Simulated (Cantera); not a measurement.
A closed system holds: 1 mol C2H4, 0.89 mol O2, 0.33 mol N2, equilibrated at 2775 °C and 73.0 mbar.

Cantera equilibrium calculation (NASA polynomials, part measured and part estimated; ideal gas, pure solids and liquids). Candidate condensed phases: C, C6H6, C7H8, C8H18, H2O; 136 gas species. Rates play no part.

Base state: CO 0.361, H 0.322, H2 0.228, N2 0.0564, HCN 0.0156, C2H2 (acetylene) 0.00651, HNC 0.00305, CN 0.00238 (mole fractions); condensed: gas only.

What changes in the equilibrium state with this change: temperature from 2775 °C to 1077 °C?


```json
[
 {"species": "H2", "before": "0.228", "after": "0.486"},
 {"species": "CO", "before": "0.361", "after": "0.433"},
 {"species": "N2", "before": "0.0564", "after": "0.0803"},
 {"species": "H", "before": "0.322", "after": "6.15e-6"},
 {"species": "HCN", "before": "0.0156", "after": "6.44e-5"},
 {"species": "CN", "before": "0.00238", "after": "<1e-9"},
 {"species": "C3", "before": "0.00179", "after": "<1e-9"},
 {"species": "C2H", "before": "0.00170", "after": "<1e-9"},
 {"species": "C", "before": "0.000689", "after": "<1e-9"},
 {"species": "C2", "before": "0.000291", "after": "<1e-9"},
 {"species": "C(graphite), mol", "before": "0", "after": "0.220"}
]
```
